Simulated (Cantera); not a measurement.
A Cantera script and what it prints.

```python
import numpy as np
import cantera as ct

gas_names = """
    C CN C2 CCN CNC C2N2 C3 C4 C4N2 C5 N N2 Si SiC SiC2 SiN Si2 Si2C Si2N Si3
""".split()
cond_names = """
    C(gr) Si(cr) Si(L) SiC(b) Si3N4(a)
""".split()


# ... load() reads the species with a 1 bar reference pressure and builds the phases ...
atoms = {
    'SiC': {'Si': 1, 'C': 1},
    'Si': {'Si': 1},
    'N2': {'N': 2},
}
top_T = {'C(gr)': 4500, 'SiC(b)': 3050, 'Si3N4(a)': 2400}  # K; cautious upper limits of use, not melting points


# ... equilibrate(T, P, feed) seeds the gas with the atoms and calls Mixture.equilibrate('TP', solver="gibbs", rtol=1e-10, max_steps=50000) ...
results = []
P = 133.322  # Pa
for T in [2423, 2473, 2523, 2573, 2623, 2673, 2723, 2773, 2823]:
    for m in [0.046, 0.065, 0.093, 0.13, 0.19, 0.26, 0.37, 0.53, 0.75, 1.1, 1.5]:
        feed = {'SiC': 1, 'Si': 0.051, 'N2': m}  # mol
        mix = equilibrate(T, P, feed)
        results.append((T, P, feed, dict(zip(mix.species_names, mix.species_moles))))

for T, P, feed, n in results:
    print(f"{T:7g} {feed['N2']:10.4g}  " + (" + ".join(c for c in cond_names if n.get(c, 0) > 1e-12) or "gas only"))
```

Output:

```
   2423      0.046  SiC(b)
   2423      0.065  SiC(b)
   2423      0.093  C(gr) + SiC(b)
   2423       0.13  C(gr) + SiC(b)
   2423       0.19  C(gr) + SiC(b)
   2423       0.26  C(gr) + SiC(b)
   2423       0.37  C(gr) + SiC(b)
   2423       0.53  C(gr) + SiC(b)
   2423       0.75  C(gr) + SiC(b)
   2423        1.1  C(gr)
   2423        1.5  C(gr)
   2473      0.046  C(gr) + SiC(b)
   2473      0.065  C(gr) + SiC(b)
   2473      0.093  C(gr) + SiC(b)
   2473       0.13  C(gr)
   2473       0.19  C(gr)
   2473       0.26  C(gr)
   2473       0.37  C(gr)
   2473       0.53  C(gr)
   2473       0.75  C(gr)
   2473        1.1  C(gr)
   2473        1.5  C(gr)
   2523      0.046  C(gr)
   2523      0.065  C(gr)
   2523      0.093  C(gr)
   2523       0.13  C(gr)
   2523       0.19  C(gr)
   2523       0.26  C(gr)
   2523       0.37  C(gr)
   2523       0.53  C(gr)
   2523       0.75  C(gr)
   2523        1.1  C(gr)
   2523        1.5  C(gr)
   2573      0.046  C(gr)
   2573      0.065  C(gr)
   2573      0.093  C(gr)
   2573       0.13  C(gr)
   2573       0.19  C(gr)
   2573       0.26  C(gr)
   2573       0.37  C(gr)
   2573       0.53  C(gr)
   2573       0.75  C(gr)
   2573        1.1  C(gr)
   2573        1.5  C(gr)
   2623      0.046  C(gr)
   2623      0.065  C(gr)
   2623      0.093  C(gr)
   2623       0.13  C(gr)
   2623       0.19  C(gr)
   2623       0.26  C(gr)
   2623       0.37  C(gr)
   2623       0.53  C(gr)
   2623       0.75  C(gr)
   2623        1.1  C(gr)
   2623        1.5  C(gr)
   2673      0.046  C(gr)
   2673      0.065  C(gr)
   2673      0.093  C(gr)
   2673       0.13  C(gr)
   2673       0.19  C(gr)
   2673       0.26  C(gr)
   2673       0.37  C(gr)
   2673       0.53  C(gr)
   2673       0.75  C(gr)
   2673        1.1  C(gr)
   2673        1.5  C(gr)
   2723      0.046  C(gr)
   2723      0.065  C(gr)
   2723      0.093  C(gr)
   2723       0.13  C(gr)
   2723       0.19  C(gr)
   2723       0.26  C(gr)
   2723       0.37  C(gr)
   2723       0.53  C(gr)
   2723       0.75  C(gr)
   2723        1.1  C(gr)
   2723        1.5  C(gr)
   2773      0.046  C(gr)
   2773      0.065  C(gr)
   2773      0.093  C(gr)
   2773       0.13  C(gr)
   2773       0.19  C(gr)
   2773       0.26  C(gr)
   2773       0.37  C(gr)
   2773       0.53  C(gr)
   2773       0.75  C(gr)
   2773        1.1  C(gr)
   2773        1.5  C(gr)
   2823      0.046  C(gr)
   2823      0.065  C(gr)
   2823      0.093  C(gr)
   2823       0.13  C(gr)
   2823       0.19  C(gr)
   2823       0.26  C(gr)
   2823       0.37  C(gr)
   2823       0.53  C(gr)
   2823       0.75  gas only
   2823        1.1  gas only
   2823        1.5  gas only
```

These are equilibrium values from Cantera (NASA tables, ideal gas, pure condensed phases), not measurements of a reactor.
